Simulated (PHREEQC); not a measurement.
Part of a PHREEQC output (ion-association model, wateq4f.dat) (species under 1e-09 mol/kgw left out):

```
Initial solution 1.

-----------------------------Solution composition------------------------------

	Elements           Molality       Moles

	C(4)              1.900e-02   1.900e-02
	K                 4.500e-02   4.500e-02
	P                 1.500e-02   1.500e-02
	Tma               1.300e-01   1.300e-01

----------------------------Description of solution----------------------------

                                       pH  =  12.811      Charge balance
                                       pe  =   4.000
                        Activity of water  =   0.995
                 Ionic strength (mol/kgw)  =   2.369e-01
                       Mass of water (kg)  =   1.000e+00
                 Total alkalinity (eq/kg)  =   1.600e-01
                       Total CO2 (mol/kg)  =   1.900e-02
                       Temperature (°C)  =  25.00
                  Electrical balance (eq)  =  -6.491e-12
 Percent error, 100*(Cat-|An|)/(Cat+|An|)  =  -0.00
                               Iterations  =  11
                                  Total H  = 1.111065e+02
                                  Total O  = 5.571624e+01

----------------------------Distribution of species----------------------------

                                               Log       Log       Log    mole V
   Species          Molality    Activity  Molality  Activity     Gamma  cm³/mol

   OH-             9.303e-02   6.448e-02    -1.031    -1.191    -0.159     (0)
   H2O             5.551e+01   9.949e-01     1.744    -0.002     0.000     18.07
C(4)          1.900e-02
   CO3-2           1.898e-02   5.563e-03    -1.722    -2.255    -0.533     (0)
   HCO3-           2.490e-05   1.832e-05    -4.604    -4.737    -0.133     (0)
K             4.500e-02
   K+              4.498e-02   3.143e-02    -1.347    -1.503    -0.156     (0)
   KHPO4-          2.290e-05   1.685e-05    -4.640    -4.773    -0.133     (0)
P             1.500e-02
   PO4-3           1.400e-02   8.024e-04    -1.854    -3.096    -1.242     (0)
   HPO4-2          9.796e-04   2.749e-04    -3.009    -3.561    -0.552     (0)
   KHPO4-          2.290e-05   1.685e-05    -4.640    -4.773    -0.133     (0)
Tma           1.300e-01
   Tma+            1.300e-01   9.173e-02    -0.886    -1.037    -0.151     (0)

------------------------------Saturation indices-------------------------------

  Phase               SI** log IAP   log K(298 K,   1 atm)

  CO2(g)           -9.73    -11.19   -1.47  CO2
  H2(g)           -33.62    -36.77   -3.15  H2
  H2O(g)           -1.51     -0.00    1.51  H2O
  O2(g)           -15.95    -18.84   -2.89  O2

**For a gas, SI = log10(fugacity). Fugacity = pressure * phi / 1 atm.
  For ideal gases, phi = 1.
```

Q: What share of the P does its main species hold, and what mean charge does dissolved P carry?

A: PO4-3 holds 93 % of the P; over all its species the charge per P is -2.93.

Precipitation was switched off in this run. Complexes and solids missing from the database can't appear. (CH3)4N+ isn't in the database: it is added as a free cation with an ion size of 4 Å. H3PO4, which wateq4f.dat lacks, is added to it with the constant of phreeqc.dat. Rows of some solids may be left out of the saturation table. The pe isn't typed and stays at its default of 4, so the indices of metals, sulfur and redox gases mean little.
